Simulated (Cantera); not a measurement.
An adiabatic, constant-volume homogeneous reactor starts with 21.9 % CH3OH, 16.4 % O2, 61.7 % N2, equivalence ratio 2.0, at 1050 K and 101000 Pa.

Detailed kinetics in Cantera: GRI-Mech 3.0 (53 species, 325 reactions). GRI-Mech 3.0 was tuned for natural gas; its chemistry of methanol as a main component is partial and can be far from experiment.

Problem. Predict: time of steepest temperature rise; temperature at 2.00 s; equilibrium temperature; x(O2) at 2.00 s; x(H2O2) at 2.00 s; x(CH2O) at 2.00 s; x(HCO) at 2.00 s; x(H2O) at 2.00 s.

Solution. 
- time of steepest temperature rise = 0.139 s
- temperature at 2.00 s = 2563 K
- equilibrium temperature = 2563 K
- x(O2) at 2.00 s = 6.47e-5 (gas-phase equilibrium 6.47e-5)
- x(H2O2) at 2.00 s = 2.48e-8 (gas-phase equilibrium 2.48e-8)
- x(CH2O) at 2.00 s = 2.06e-8 (gas-phase equilibrium 2.06e-8)
- x(HCO) at 2.00 s = 3.56e-7 (gas-phase equilibrium 3.56e-7)
- x(H2O) at 2.00 s = 0.216 (gas-phase equilibrium 0.216)
